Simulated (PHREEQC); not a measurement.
0.74 mol of Quartz (SiO2) reacts with 1 kg of water at 25 °C by the database's rate law, with 18 m² per mol, salt factor 1. Oxygen alone is held at its pressure in air (log pO2 = -0.68). The system is closed to CO2. Precipitation was switched off in this run.

Model: ion-association model, phreeqc.dat, run in PHREEQC.

| time (s) | pH | dissolved Si (mol/kgw) | SI of Quartz |
|---|---|---|---|
| 10000 | 7.00 | 2.71e-9 | -4.59 |
| 15800 | 7.00 | 4.28e-9 | -4.39 |
| 25100 | 7.00 | 6.79e-9 | -4.19 |
| 39800 | 7.00 | 1.08e-8 | -3.99 |
| 63100 | 7.00 | 1.71e-8 | -3.79 |
| 100000 | 7.00 | 2.71e-8 | -3.59 |
| 158000 | 7.00 | 4.28e-8 | -3.39 |
| 251000 | 7.00 | 6.79e-8 | -3.19 |
| 398000 | 7.00 | 1.08e-7 | -2.99 |
| 631000 | 7.00 | 1.71e-7 | -2.79 |
| 1000000 | 7.00 | 2.70e-7 | -2.59 |
| 1580000 | 7.00 | 4.27e-7 | -2.39 |
| 2510000 | 7.00 | 6.77e-7 | -2.19 |
| 3980000 | 6.99 | 1.07e-6 | -1.99 |
| 6310000 | 6.99 | 1.69e-6 | -1.79 |
| 1.00e7 | 6.99 | 2.67e-6 | -1.59 |
